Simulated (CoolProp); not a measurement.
Properties of CF3OCH3 (HFE-143m) along the isotherm 420 K (Tc = 377.9 K, pc = 3645 kPa, ω = 0.289).

Computed with CoolProp (reference Helmholtz-energy equation of state, Akasaka 2012).

| p (kPa) | phase | density (kg/m³) | cv (kJ/(kg K)) | speed of sound (m/s) | Joule-Thomson coefficient (K/MPa) | expansivity (1/kK) |
|---|---|---|---|---|---|---|
| 22.8 | gas | 0.6542 | 1.037 | 193.9 | 7.951 | 2.395 |
| 40.5 | gas | 1.164 | 1.037 | … | 7.956 | 2.406 |
| 72 | gas | 2.073 | 1.037 | 193.4 | 7.967 | 2.425 |
| 128 | gas | 3.700 | 1.039 | … | 7.985 | 2.460 |
| 228 | gas | 6.637 | 1.040 | 191.7 | 8.018 | 2.524 |
| 405 | gas | 11.94 | 1.044 | 189.7 | 8.078 | 2.643 |
| 720 | gas | 21.74 | … | 186.1 | 8.190 | 2.872 |
| 1280 | gas | 40.42 | 1.060 | 179.5 | 8.405 | … |
| 2280 | gas | 78.89 | 1.080 | … | 8.838 | 4.507 |
| 4050 | supercritical | 173.6 | 1.117 | 143.5 | 9.609 | 8.637 |
| 7200 | supercritical | 497.3 | 1.150 | 146.0 | 5.149 | 16.92 |

### Question
Fill in the missing entries.

### Answer

- 40.5, speed of sound (m/s): 193.7
- 128, speed of sound (m/s): 192.8
- 720, cv (kJ/(kg K)): 1.050
- 1280, expansivity (1/kK): 3.347
- 2280, speed of sound (m/s): 167.1
